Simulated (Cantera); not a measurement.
Charge: 1 mol Ti(NMe2)4, 1.6 mol H2.

Equilibrium computed with Cantera from the NASA thermochemical tables; the gas is ideal and each condensed phase is pure. Candidate condensed phases: C, C6H6, C7H8, C8H18, Ti, TiC, TiN; 93 gas species. The feed counts by its element totals alone. TiN, TiC: taken at fixed stoichiometry. Condensed phases not in the tables: solid solutions among these carbides, nitrides and lower oxides. The numbers say what is thermodynamically allowed, not how fast it happens.

What condenses at these points (T in K, P in Pa): (1748, 77); (1348, 220); (1748, 600); (1648, 1700); (1448, 13000)?


```json
[
 {"T (K)": "1748", "P in Pa": "77", "condensed phases": "C + TiC", "Ti condensed (%)": "100.0"},
 {"T (K)": "1348", "P in Pa": "220", "condensed phases": "C + TiC", "Ti condensed (%)": "100.0"},
 {"T (K)": "1748", "P in Pa": "600", "condensed phases": "C + TiC", "Ti condensed (%)": "100.0"},
 {"T (K)": "1648", "P in Pa": "1700", "condensed phases": "C + TiC", "Ti condensed (%)": "100.0"},
 {"T (K)": "1448", "P in Pa": "13000", "condensed phases": "C + TiN", "Ti condensed (%)": "100.0"}
]
```
